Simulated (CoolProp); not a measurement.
A single-stage vapour-compression cycle with the fluid: evaporating at 233.15 K (dew point), condensing at 284.15 K (bubble point), superheat 0 K, subcooling 2 K, compressor efficiency 0.75, no pressure losses. The same conditions are run with several fluids, on thermodynamics alone (safety and materials aside).

Values from CoolProp's reference Helmholtz-energy equation of state of each fluid (ammonia: Gao 2020; CHF3 (R23): Penoncello 2003; fluoroethane (R161): Wu 2012; 1-butene: Lemmon 2005; R142b: Lemmon 2006; R143a: Lemmon and Jacobsen 2000).

```
fluid                cooling COP  pressure ratio  discharge temperature (K)  refrigerating effect (kJ/kg)  volumetric capacity (kJ/m³)
-------------------  -----------  --------------  -------------------------  ----------------------------  ---------------------------
ammonia                     2.76      (withheld)                      430.2                          1170                          751
CHF3 (R23)                  2.25      (withheld)                      328.5                    (withheld)                   (withheld)
fluoroethane (R161)         2.84            6.84                      336.3                           327                          756
1-butene                    2.90      (withheld)                      313.7                           318                          204
R142b                       2.89            9.00                      316.1                           180                   (withheld)
R143a                       2.69            6.10                 (withheld)                           151                          985
```

Question: What belongs in the gaps?

Answer: 
- ammonia, pressure ratio: 8.88
- CHF3 (R23), pressure ratio: 4.71
- CHF3 (R23), refrigerating effect (kJ/kg): 122
- CHF3 (R23), volumetric capacity (kJ/m³): 3650
- 1-butene, pressure ratio: 8.70
- R142b, volumetric capacity (kJ/m³): 226
- R143a, discharge temperature (K): 308.6
